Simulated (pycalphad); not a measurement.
All values are pycalphad results on the COST 507 light-alloy database (1999) (1 atm), not direct measurements. The data set is of 1999 and partly superseded. Kinetics are ignored, which matters at the lower temperatures.

Problem. How does the equilibrium phase assembly of Ti-7.779Si (wt.%) change on cooling from 2600 K to 500 K?

Solution. 
```tsv
T (K)	phases above	phases below
1632.9	liquid	bcc + liquid
1612.9	bcc + liquid	bcc + SI3TI5
1443.2	bcc + SI3TI5	bcc + SITI3
1139.4	bcc + SITI3	hcp + SITI3
```
Changes were sought between steps of 100 K, so a narrower field can be missed.

Database names, with the compositions (at.%) that they take in these runs: SI3TI5: Ti 64 Si 36; SITI3: Ti 75 Si 25.
